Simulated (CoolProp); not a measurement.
A single-stage vapour-compression cycle with the fluid: evaporating at 211.15 K (dew point), condensing at 255.15 K (bubble point), superheat 8 K, subcooling 8 K, compressor efficiency 0.9, no pressure losses. The same conditions are run with several fluids, on thermodynamics alone (safety and materials aside).

Computed with CoolProp (reference Helmholtz-energy equation of state of each fluid (R410A: Lemmon 2003; propane: Lemmon 2009; R115: Lemmon 2016; CH2F2 (R32): Tillner-Roth 1997; ethylene: Smukala 2000; R1123: Akasaka 2020)). Blends and air are pseudo-pure fits.

Q: Rank R410A, propane, R115, CH2F2 (R32), ethylene, R1123 by cooling COP, highest first.

A: propane (3.83), R115 (3.78), R1123 (3.73), R410A (3.71), CH2F2 (R32) (3.60), ethylene (3.30)

| fluid | pressure ratio | discharge temperature (K) | refrigerating effect (kJ/kg) | volumetric capacity (kJ/m³) |
|---|---|---|---|---|
| R410A | 7.56 | 309.1 | 238 | 556 |
| propane | 6.85 | 289.5 | 376 | 354 |
| R115 | 7.44 | 266.8 | 105 | 291 |
| CH2F2 (R32) | 7.53 | 340.8 | 341 | 580 |
| ethylene | 3.79 | 304.3 | 321 | 3910 |
| R1123 | 6.32 | 291.2 | 184 | 834 |
